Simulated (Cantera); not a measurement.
A closed system holds: 1 mol SiC, 0.38 mol H₂O, a varied amount of N₂, 0.47 mol CO₂, at 0.880 bar.

Cantera equilibrium calculation (NASA polynomials, part measured and part estimated; ideal gas, pure solids and liquids). Candidate condensed phases: C, C₆H₆, C₇H₈, C₈H₁₈, H₂O, Si, SiC, SiO₂, Si₂N₂O, Si₃N₄; 151 gas species. N₂ is the only nitrogen source here; it is nearly inert below about 1500 K, so the nitride shown seldom forms there in practice. Mutual solubility and eutectic melting of coexisting phases are not modelled. The tables hold silica as quartz up to 1696 K and as liquid above; real silica turns to tridymite and cristobalite and melts near 1996 K. Gases not in the tables: Si(OH)₄. Rates play no part.

Stable condensed phases, one row left out:

```
T in K \ n(N₂) in mol
          16  24  35  52  77 110 170 250
   2123    A   A   A   A   A   A   A   A
   1973    B   B   B   B   B   C   D   D
   1823    E   B   B   B   B   B   B   C
   1523    F   F   F   F   F   F   F   F
   1373    F   F   F   F   F   F   F   F
   1223    G   G   G   F   F   F   F   F
   1073    G   G   G   G   G   G   G   G
    923    G   G   G   G   G   G   G   G
```

A: SiC; B: SiC + Si₂N₂O; C: SiC + Si₂N₂O + Si₃N₄; D: SiC + Si₃N₄; E: C + SiC + Si₂N₂O; F: C + Si₂N₂O; G: C + SiO₂ + Si₂N₂O.

Question: Give the row for 1673 K.

Answer: 16: C + Si₂N₂O; 24: C + Si₂N₂O; 35: C + Si₂N₂O; 52: C + Si₂N₂O; 77: C + Si₂N₂O; 110: C + Si₂N₂O; 170: C + Si₂N₂O; 250: C + Si₂N₂O.
